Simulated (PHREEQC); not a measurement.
PHREEQC input (ion-association model, wateq4f.dat):

```
SOLUTION 1
  temp 45
  units mol/kgw
  pH 7 charge
  F 0.152488
  N(-3) 0.001146
  Si 9.8e-05
END
```

Output:

```
Initial solution 1.

-----------------------------Solution composition------------------------------

	Elements           Molality       Moles

	F                 1.525e-01   1.525e-01
	N(-3)             1.146e-03   1.146e-03
	Si                9.800e-05   9.800e-05

----------------------------Description of solution----------------------------

                                       pH  =   2.084      Charge balance
                                       pe  =   4.000
                        Activity of water  =   0.998
                 Ionic strength (mol/kgw)  =   1.030e-02
                       Mass of water (kg)  =   1.000e+00
                 Total alkalinity (eq/kg)  =  -1.513e-01
                       Temperature (°C)  =  45.00
                  Electrical balance (eq)  =  -1.372e-13
 Percent error, 100*(Cat-|An|)/(Cat+|An|)  =  -0.00
                               Iterations  =  17
                                  Total H  = 1.111680e+02
                                  Total O  = 5.550622e+01

----------------------------Distribution of species----------------------------

                                               Log       Log       Log    mole V
   Species          Molality    Activity  Molality  Activity     Gamma  cm³/mol

   H+              9.053e-03   8.233e-03    -2.043    -2.084    -0.041      0.00
   OH-             5.317e-12   4.760e-12   -11.274   -11.322    -0.048     (0)
   H2O             5.551e+01   9.975e-01     1.744    -0.001     0.000     18.19
F             1.525e-01
   HF              1.092e-01   1.095e-01    -0.962    -0.961     0.001     (0)
   H2F2            1.475e-02   1.478e-02    -1.831    -1.830     0.001     (0)
   F-              6.813e-03   6.099e-03    -2.167    -2.215    -0.048     (0)
   HF2-            3.190e-03   2.856e-03    -2.496    -2.544    -0.048     (0)
   SiF6-2          9.800e-05   6.417e-05    -4.009    -4.193    -0.184     (0)
H(0)          7.945e-16
   H2              3.973e-16   3.982e-16   -15.401   -15.400     0.001     (0)
N(-3)         1.146e-03
   NH4+            1.146e-03   1.028e-03    -2.941    -2.988    -0.047     (0)
   NH3             2.665e-10   2.665e-10    -9.574    -9.574     0.000     (0)
O(0)          0.000e+00
   O2              0.000e+00   0.000e+00   -55.535   -55.534     0.001     (0)
Si            9.800e-05
   SiF6-2          9.800e-05   6.417e-05    -4.009    -4.193    -0.184     (0)
   H4SiO4          9.939e-13   9.962e-13   -12.003   -12.002     0.001     (0)
   H3SiO4-         3.675e-20   3.296e-20   -19.435   -19.482    -0.047     (0)
   H2SiO4-2        1.316e-30   8.658e-31   -29.881   -30.063    -0.182     (0)

------------------------------Saturation indices-------------------------------

  Phase               SI** log IAP   log K(318 K,   1 atm)

  Chalcedony       -8.67    -12.00   -3.33  SiO2
  Cristobalite     -8.67    -12.00   -3.33  SiO2
  H2(g)           -12.17    -15.40   -3.23  H2
  H2O(g)           -1.03     -0.00    1.03  H2O
  NH3(g)          -10.97     -9.57    1.39  NH3
  O2(g)           -52.52    -55.53   -3.01  O2
  Quartz           -8.30    -12.00   -3.70  SiO2
  Silicagel        -9.19    -12.00   -2.81  SiO2
  SiO2(a)          -9.44    -12.00   -2.56  SiO2

**For a gas, SI = log10(fugacity). Fugacity = pressure * phi / 1 atm.
  For ideal gases, phi = 1.
```

No solid was allowed to form. wateq4f.dat counts part of the HF as a dimer, H2F2, which phreeqc.dat doesn't know; its constant is uncertain. At this temperature some constants are extrapolated from 25 °C, and those without enthalpy data are left unchanged. SiF6-2 is the database's only silicon fluoride. Rows of some solids may be left out of the saturation table. The pe isn't typed and stays at its default of 4, so the indices of metals, sulfur and redox gases mean little. Solids whose constants lack an enthalpy keep their 25 °C log K in the table.
